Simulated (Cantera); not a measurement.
An adiabatic, constant-pressure homogeneous reactor starts with 9.75 % C₂H₄, 13.3 % O₂, 77.0 % N₂, equivalence ratio 2.2, at 1550 K and 0.460 bar.

Computed with Cantera and GRI-Mech 3.0 (53 species, 325 reactions). GRI-Mech 3.0 was tuned for natural gas; its chemistry of ethylene as a main component is partial and can be far from experiment.

**Question.** Predict: time of steepest temperature rise; temperature at 0.300 s; equilibrium temperature; x(O₂) at 0.300 s; x(OH) at 0.300 s; x(HO₂) at 0.300 s.

**Answer.** 
* **time of steepest temperature rise**: 53.4 µs
* **temperature at 0.300 s**: 2492 K
* **equilibrium temperature**: 2492 K
* **x(O₂) at 0.300 s**: 1.31e-5 (gas-phase equilibrium 1.31e-5)
* **x(OH) at 0.300 s**: 0.00106 (gas-phase equilibrium 0.00106)
* **x(HO₂) at 0.300 s**: 5.59e-9 (gas-phase equilibrium 5.59e-9)
